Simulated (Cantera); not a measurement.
Silicon etching in halogen gases: Si + HBr + H2

A closed system holds: 1 mol Si, 4.5 mol HBr, 1 mol H2, held at 60.8 Torr.

Cantera equilibrium calculation (NASA polynomials, part measured and part estimated; ideal gas, pure solids and liquids). Candidate condensed phases: Br2, Si; 19 gas species. The tables' values for SiBr3 are old estimates; treat these amounts as uncertain. Rates play no part.

From 950 K to 1350 K nothing is condensed. The main Si-bearing gas is SiBr4 at 950 K and SiBr2 at 1350 K.

```csv
T (K),log p H2,log p HBr,log p SiBr4,log p SiBr2,log p SiBr3,log p SiHBr3,log p Br
950,-1.27,-2.03,-1.75,-5.27,-4.79,-3.57,-7.23
1000,-1.27,-2.02,-1.76,-4.53,-4.34,-3.40,-6.80
1050,-1.27,-2.00,-1.77,-3.88,-3.94,-3.25,-6.40
1100,-1.28,-1.97,-1.78,-3.35,-3.61,-3.16,-6.02
1150,-1.29,-1.91,-1.81,-2.94,-3.36,-3.12,-5.64
1200,-1.31,-1.83,-1.86,-2.64,-3.17,-3.13,-5.26
1250,-1.34,-1.75,-1.93,-2.42,-3.04,-3.19,-4.90
1300,-1.36,-1.67,-2.03,-2.25,-2.95,-3.28,-4.57
1350,-1.40,-1.61,-2.15,-2.13,-2.90,-3.39,-4.26
```
log p: log10 of the partial pressure in bar; nothing condenses.
